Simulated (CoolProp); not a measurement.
The fluid at 285.39 K and 0.909 MPa is throttled through a valve to 0.516 MPa with no heat exchange. The same conditions are run with several fluids, on thermodynamics alone (safety and materials aside).

Computed with CoolProp (reference Helmholtz-energy equation of state of each fluid (C2F6 (R116): Lemmon 2006; methane: Setzmann 1991; fluorine: de Reuck 1990; CHF3 (R23): Penoncello 2003; normal hydrogen: Leachman 2009)).

Q: Rank C2F6 (R116), methane, fluorine, CHF3 (R23), normal hydrogen by temperature change (K), highest first.

A: normal hydrogen (+0.1), fluorine (-0.8), methane (-1.9), C2F6 (R116) (-4.2), CHF3 (R23) (-6.0)

```json
[
 {"fluid": "C2F6 (R116)", "final density (kg/m³)": "32.7"},
 {"fluid": "methane", "final density (kg/m³)": "3.55"},
 {"fluid": "fluorine", "final density (kg/m³)": "8.31"},
 {"fluid": "CHF3 (R23)", "final density (kg/m³)": "16.4"},
 {"fluid": "normal hydrogen", "final density (kg/m³)": "0.437"}
]
```
